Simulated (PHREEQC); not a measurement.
PHREEQC input (ion-association model, phreeqc.dat):

```
SOLUTION 1
  temp 25
  units mol/kgw
  pH 7 charge
  S(-2) 0.1
  Na 0.2
END
```

Output (species under 1e-12 mol/kgw left out):

```
Initial solution 1.

-----------------------------Solution composition------------------------------

	Elements           Molality       Moles

	Na                2.000e-01   2.000e-01
	S(-2)             1.000e-01   1.000e-01

----------------------------Description of solution----------------------------

                                       pH  =  12.529      Charge balance
                                       pe  =   4.000
    Specific Conductance (µS/cm,  25°C)  = 21039
                        Density (g/cm³)  =   1.00501
                               Volume (L)  =   1.00366
                        Activity of water  =   0.994
                 Ionic strength (mol/kgw)  =   2.506e-01
                       Mass of water (kg)  =   1.000e+00
                 Total alkalinity (eq/kg)  =   2.000e-01
                       Temperature (°C)  =  25.00
                  Electrical balance (eq)  =  -1.327e-10
 Percent error, 100*(Cat-|An|)/(Cat+|An|)  =  -0.00
                               Iterations  =   8
                                  Total H  = 1.111113e+02
                                  Total O  = 5.555566e+01

----------------------------Distribution of species----------------------------

                                               Log       Log       Log    mole V
   Species          Molality    Activity  Molality  Activity     Gamma  cm³/mol

   OH-             4.944e-02   3.404e-02    -1.306    -1.468    -0.162     -3.39
   H2O             5.551e+01   9.941e-01     1.744    -0.003     0.000     18.07
Na            2.000e-01
   Na+             2.000e-01   1.475e-01    -0.699    -0.831    -0.132     -0.87
S(-2)         1.000e-01
   S-2             5.056e-02   1.391e-02    -1.296    -1.857    -0.560     (0)
   HS-             4.944e-02   3.404e-02    -1.306    -1.468    -0.162     21.05
   H2S             8.304e-08   8.797e-08    -7.081    -7.056     0.025     37.16

------------------------------Saturation indices-------------------------------

  Phase               SI** log IAP   log K(298 K,   1 atm)

  H2(g)           -33.11    -36.21   -3.10  H2
  H2O(g)           -1.51     -0.00    1.50  H2O
  H2S(g)           -6.00    -14.00   -7.99  H2S
  O2(g)           -17.08    -19.97   -2.89  O2
  Sulfur           21.12     26.00    4.88  S

**For a gas, SI = log10(fugacity). Fugacity = pressure * phi / 1 atm.
  For ideal gases, phi = 1.
```

This is a speciation only: nothing precipitates in the calculation. Complexes and solids missing from the database can't appear. With this much S-2 the pH rests on the database's HS-/S-2 constant; if that pK is higher, the solution is more alkaline. The database's pK near 12.9 for HS-/S-2 is now thought far too low, so its S-2 is overstated. Rows of some solids may be left out of the saturation table. The pe isn't typed and stays at its default of 4, so the indices of metals, sulfur and redox gases mean little. The printed density leaves out species that have no molar volume in the database.
